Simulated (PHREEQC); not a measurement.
Part of a PHREEQC output (ion-association model, phreeqc.dat) (species under 1e-09 mol/kgw left out):

```
Initial solution 1.

-----------------------------Solution composition------------------------------

	Elements           Molality       Moles

	Cl                5.800e-03   5.800e-03
	Fe(3)             1.500e-03   1.500e-03
	K                 1.300e-03   1.300e-03
	N(5)              3.200e-03   3.200e-03

----------------------------Description of solution----------------------------

                                       pH  =   2.433      Charge balance
                                       pe  =   4.000
    Specific Conductance (µS/cm,  25°C)  = 2021
                        Density (g/cm³)  =   0.99739
                               Volume (L)  =   1.00318
                        Activity of water  =   1.000
                 Ionic strength (mol/kgw)  =   1.177e-02
                       Mass of water (kg)  =   1.000e+00
                 Total alkalinity (eq/kg)  =  -6.200e-03
                       Temperature (°C)  =  25.00
                  Electrical balance (eq)  =   2.117e-12
 Percent error, 100*(Cat-|An|)/(Cat+|An|)  =   0.00
                               Iterations  =  10
                                  Total H  = 1.110174e+02
                                  Total O  = 5.551668e+01

----------------------------Distribution of species----------------------------

                                               Log       Log       Log    mole V
   Species          Molality    Activity  Molality  Activity     Gamma  cm³/mol

   H+              4.062e-03   3.689e-03    -2.391    -2.433    -0.042      0.00
   H2O             5.551e+01   9.997e-01     1.744    -0.000     0.000     18.07
Cl            5.800e-03
   Cl-             5.736e-03   5.126e-03    -2.241    -2.290    -0.049     18.15
   FeCl+2          6.215e-05   4.033e-05    -4.207    -4.394    -0.188     (0)
   FeCl2+          1.029e-06   9.235e-07    -5.988    -6.035    -0.047     (0)
Fe(3)         1.500e-03
   FeOH+2          7.025e-04   4.558e-04    -3.153    -3.341    -0.188     (0)
   Fe+3            6.207e-04   2.605e-04    -3.207    -3.584    -0.377     (0)
   FeCl+2          6.215e-05   4.033e-05    -4.207    -4.394    -0.188     (0)
   Fe(OH)2+        4.552e-05   4.091e-05    -4.342    -4.388    -0.046     (0)
   Fe2(OH)2+4      3.292e-05   5.593e-06    -4.483    -5.252    -0.770     (0)
   FeCl2+          1.029e-06   9.235e-07    -5.988    -6.035    -0.047     (0)
   Fe3(OH)4+5      7.625e-07   4.780e-08    -6.118    -7.321    -1.203     (0)
   Fe(OH)3         1.424e-09   1.428e-09    -8.846    -8.845     0.001     (0)
K             1.300e-03
   K+              1.300e-03   1.161e-03    -2.886    -2.935    -0.049      9.08
N(5)          3.200e-03
   NO3-            3.200e-03   2.852e-03    -2.495    -2.545    -0.050     29.56

------------------------------Saturation indices-------------------------------

  Phase               SI** log IAP   log K(298 K,   1 atm)

  Fe(OH)3(a)       -1.18      3.71    4.89  Fe(OH)3
  Goethite          4.71      3.71   -1.00  FeOOH
  H2(g)           -12.92    -16.02   -3.10  H2
  H2O(g)           -1.50     -0.00    1.50  H2O
  Hematite         11.44      7.43   -4.01  Fe2O3
  O2(g)           -57.46    -60.35   -2.89  O2
  Sylvite          -6.13     -5.23    0.90  KCl

**For a gas, SI = log10(fugacity). Fugacity = pressure * phi / 1 atm.
  For ideal gases, phi = 1.
```

**Question.** What share of the Cl does its main species hold, and what mean charge does dissolved Cl carry?

**Answer.** Cl- holds 99 % of the Cl; over all its species the charge per Cl is -0.97.

No solid was allowed to form. Examples of supersaturated solids here: Hematite (slow to form), Goethite (slow to form). Others may be too. Rows of some solids may be left out of the saturation table. The pe isn't typed and stays at its default of 4, so the indices of metals, sulfur and redox gases mean little. The printed conductance leaves out ions that have no diffusion coefficient in the database.
